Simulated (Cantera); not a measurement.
Predominance diagram of Ti at 1850 K against the partial pressures of O₂ and N₂ (log10, bar). Cantera with NASA thermochemical tables; ideal gases at 1 bar, condensed phases pure. Candidates: Ti(β), TiN(s), TiO(s), TiO₂(rutile), Ti₂O₃(s), Ti₃O₅(s), Ti₄O₇(s). Only these pure phases compete in this equilibrium. TiN, TiO: taken at fixed stoichiometry. Not in the tables: Magnéli phases beyond Ti₄O₇, Ti₂N.

```
log p(N₂) \ log p(O₂)
        columns: -14, -13.3, -12.7, -12, -11.4, -10.7, -10.1, -9.4, -8.8, -8.1, -7.5, -6.8, -6.2, -5.5, -4.9, -4.2, -3.6, -2.9, -2.3, -1.6, -1, -0.3, 0.3, 1
      0  A A B B B B C D D D D D D D D D D D D D D D D D
   -1.2  A B B B B B C D D D D D D D D D D D D D D D D D
   -2.4  E B B B B B C D D D D D D D D D D D D D D D D D
   -3.7  E B B B B B C D D D D D D D D D D D D D D D D D
   -4.9  E B B B B B C D D D D D D D D D D D D D D D D D
   -6.1  E B B B B B C D D D D D D D D D D D D D D D D D
   -7.3  E B B B B B C D D D D D D D D D D D D D D D D D
   -8.6  E B B B B B C D D D D D D D D D D D D D D D D D
   -9.8  E B B B B B C D D D D D D D D D D D D D D D D D
    -11  E B B B B B C D D D D D D D D D D D D D D D D D
```

A: TiN(s); B: Ti₃O₅(s); C: Ti₄O₇(s); D: TiO₂(rutile); E: Ti₂O₃(s).
